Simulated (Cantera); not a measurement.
Source: NASA polynomial tables (part measured, part estimated), evaluated in Cantera. Values are per mole of reaction as written; species without (g) are pure solids or liquids, kept so even where they would boil at 1 bar. VO: taken at fixed stoichiometry.

4 V₂O₅ + 6 NH₃(g) = 6 NO₂(g) + 9 H₂(g) + 8 VO, with ΔH° = 3229.2 kJ and ΔS° = 1251.5 J/K at 300 K.

Task: How far is the shortcut ΔG° ≈ ΔH°(300 K) − T·ΔS°(300 K) from the full temperature-dependent value at 1600, 1650, 1700, 1750, 1800, 1850, 1900, 1950 K?

Result: 
| T (K) | shortcut (kJ) | full (kJ) | difference (kJ) | difference in log10 K | condensed phases |
|---|---|---|---|---|---|
| 1600 | 1226.9 | 1352.2 | -125.4 | 4.09 | V₂O₅(l), VO(s) |
| 1650 | 1164.3 | 1301.0 | -136.7 | 4.33 | V₂O₅(l), VO(s) |
| 1700 | 1101.7 | 1249.8 | -148.1 | 4.55 | V₂O₅(l), VO(s) |
| 1750 | 1039.2 | 1198.5 | -159.3 | 4.76 | V₂O₅(l), VO(s) |
| 1800 | 976.6 | 1147.1 | -170.5 | 4.95 | V₂O₅(l), VO(s) |
| 1850 | 914.0 | 1095.7 | -181.7 | 5.13 | V₂O₅(l), VO(s) |
| 1900 | 851.4 | 1044.2 | -192.7 | 5.30 | V₂O₅(l), VO(s) |
| 1950 | 788.9 | 992.6 | -203.7 | 5.46 | V₂O₅(l), VO(s) |
The shortcut ignores heat capacities and the phase changes listed.
